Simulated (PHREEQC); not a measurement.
PHREEQC input (ion-association model, wateq4f.dat):

```
SOLUTION 1
  temp 25
  units mmol/kgw
  pH 7 charge
  B 2.4
  F 9.6
  Cu(2) 1.2
  Cl 8.2
  K 7.7
  C(4) 1 CO2(g) -2
END
```

Output (species under 1e-08 mol/kgw left out):

```
Initial solution 1.

-----------------------------Solution composition------------------------------

	Elements           Molality       Moles

	B                 2.400e-03   2.400e-03
	C(4)              3.397e-04   3.397e-04  Equilibrium with CO2(g)
	Cl                8.200e-03   8.200e-03
	Cu(2)             1.200e-03   1.200e-03
	F                 9.600e-03   9.600e-03
	K                 7.700e-03   7.700e-03

----------------------------Description of solution----------------------------

                                       pH  =   2.953      Charge balance
                                       pe  =   4.000
                        Activity of water  =   1.000
                 Ionic strength (mol/kgw)  =   1.245e-02
                       Mass of water (kg)  =   1.000e+00
                 Total alkalinity (eq/kg)  =  -7.700e-03
                       Total CO2 (mol/kg)  =   3.397e-04
                       Temperature (°C)  =  25.00
                  Electrical balance (eq)  =   4.203e-13
 Percent error, 100*(Cat-|An|)/(Cat+|An|)  =   0.00
                               Iterations  =   8
                                  Total H  = 1.110193e+02
                                  Total O  = 5.551007e+01

----------------------------Distribution of species----------------------------

                                               Log       Log       Log    mole V
   Species          Molality    Activity  Molality  Activity     Gamma  cm³/mol

   H+              1.228e-03   1.113e-03    -2.911    -2.953    -0.043      0.00
   H2O             5.551e+01   9.996e-01     1.744    -0.000     0.000     18.07
B             2.400e-03
   BF4-            1.187e-03   1.053e-03    -2.925    -2.978    -0.052     (0)
   H3BO3           9.269e-04   9.296e-04    -3.033    -3.032     0.001     (0)
   BF3OH-          1.817e-04   1.612e-04    -3.741    -3.793    -0.052     (0)
   BF2(OH)2-       1.033e-04   9.163e-05    -3.986    -4.038    -0.052     (0)
   BF(OH)3-        6.011e-07   5.331e-07    -6.221    -6.273    -0.052     (0)
C(4)          3.397e-04
   CO2             3.395e-04   3.405e-04    -3.469    -3.468     0.001     (0)
   HCO3-           1.517e-07   1.360e-07    -6.819    -6.867    -0.048     (0)
   CuHCO3+         5.768e-08   5.149e-08    -7.239    -7.288    -0.049     (0)
Cl            8.200e-03
   Cl-             8.183e-03   7.289e-03    -2.087    -2.137    -0.050     (0)
   CuCl+           1.662e-05   1.482e-05    -4.779    -4.829    -0.050     (0)
   CuCl2           5.786e-08   5.802e-08    -7.238    -7.236     0.001     (0)
Cu(2)         1.200e-03
   Cu+2            1.161e-03   7.555e-04    -2.935    -3.122    -0.187     (0)
   CuF+            2.219e-05   1.981e-05    -4.654    -4.703    -0.049     (0)
   CuCl+           1.662e-05   1.482e-05    -4.779    -4.829    -0.050     (0)
   CuCl2           5.786e-08   5.802e-08    -7.238    -7.236     0.001     (0)
   CuHCO3+         5.768e-08   5.149e-08    -7.239    -7.288    -0.049     (0)
F             9.600e-03
   HF              2.398e-03   2.405e-03    -2.620    -2.619     0.001     (0)
   F-              1.618e-03   1.441e-03    -2.791    -2.841    -0.050     (0)
   BF4-            1.187e-03   1.053e-03    -2.925    -2.978    -0.052     (0)
   BF3OH-          1.817e-04   1.612e-04    -3.741    -3.793    -0.052     (0)
   BF2(OH)2-       1.033e-04   9.163e-05    -3.986    -4.038    -0.052     (0)
   CuF+            2.219e-05   1.981e-05    -4.654    -4.703    -0.049     (0)
   H2F2            1.503e-05   1.507e-05    -4.823    -4.822     0.001     (0)
   HF2-            1.493e-05   1.329e-05    -4.826    -4.876    -0.050     (0)
   BF(OH)3-        6.011e-07   5.331e-07    -6.221    -6.273    -0.052     (0)
K             7.700e-03
   K+              7.700e-03   6.859e-03    -2.114    -2.164    -0.050     (0)

------------------------------Saturation indices-------------------------------

  Phase               SI** log IAP   log K(298 K,   1 atm)

  Atacamite        -6.86      0.48    7.34  Cu2(OH)3Cl
  Azurite         -15.03    -11.28    3.75  Cu3(OH)2(CO3)2
  CO2(g)           -2.00     -3.47   -1.47  CO2
  Cu(OH)2          -5.86      2.78    8.64  Cu(OH)2
  CuCO3            -7.73    -17.36   -9.63  CuCO3
  CuF2             -8.18     -8.80   -0.62  CuF2
  CuF2:2H2O        -4.26     -8.81   -4.55  CuF2:2H2O
  H2(g)           -13.91    -17.06   -3.15  H2
  H2O(g)           -1.51     -0.00    1.51  H2O
  Malachite        -9.40     -4.25    5.15  Cu2(OH)2CO3
  Melanothallite  -11.13     -7.40    3.73  CuCl2
  O2(g)           -55.37    -58.27   -2.89  O2
  Tenorite         -4.83      2.79    7.62  CuO

**For a gas, SI = log10(fugacity). Fugacity = pressure * phi / 1 atm.
  For ideal gases, phi = 1.
```

Precipitation was switched off in this run. Real BF4- forms and hydrolyses slowly; the run takes it at equilibrium. Rows of some solids may be left out of the saturation table. The pe isn't typed and stays at its default of 4, so the indices of metals, sulfur and redox gases mean little.
